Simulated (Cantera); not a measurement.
## Ignition delay

Mixture: 3.51 % C2H4, 20.3 % O2, 76.2 % N2, equivalence ratio 0.52, at 760 Torr, adiabatic and at constant volume. Ignition delay is the time to a rise of 400 K.

Model: GRI-Mech 3.0 (53 species, 325 reactions), integrated in Cantera. GRI-Mech 3.0 was tuned for natural gas; its chemistry of ethylene as a main component is partial and can be far from experiment.

```tsv
T0 (K)	delay (ms)
1150	1.02
1200	0.336
1250	0.177
1300	0.114
1350	0.0808
1400	0.0608
1450	0.0476
```

- apparent activation energy between 1350 and 1450 K = 86 kJ/mol
